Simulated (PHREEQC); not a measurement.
Predominance of Mn at 25 °C: total Mn 1e-06 mol/kgw, in an inert sodium salt; pH is set by adding NaOH or an inert acid, and the ionic strength runs from 0.10 to 0.24 mol/kgw over the map. No CO2 enters from the air. The second axis is pe, inside the stability field of water, with full redox equilibrium. The run lets Pyrochroite, Pyrolusite, Manganite, Hausmannite, Bixbyite precipitate or redissolve, and no other solid.  Each point names the form that holds most of the Mn.

Equilibrium calculation in PHREEQC: ion-association model, wateq4f.dat.

### Question
Which form predominates at each of these points? (1) pH 9, pe 9 (Eh 0.53 V); (2) pH 3, pe 6 (Eh 0.35 V); (3) pH 10, pe 9 (Eh 0.53 V); (4) pH 13, pe -1 (Eh -0.06 V); (5) pH 12, pe 1 (Eh 0.06 V); (6) pH 6, pe 5 (Eh 0.30 V).

### Answer
(1) Pyrolusite (solid); (2) Mn+2; (3) Pyrolusite (solid); (4) Hausmannite (solid); (5) Hausmannite (solid); (6) Mn+2.

Phases and species missing from the database can't appear, and slow reactions may keep a real system off this map.
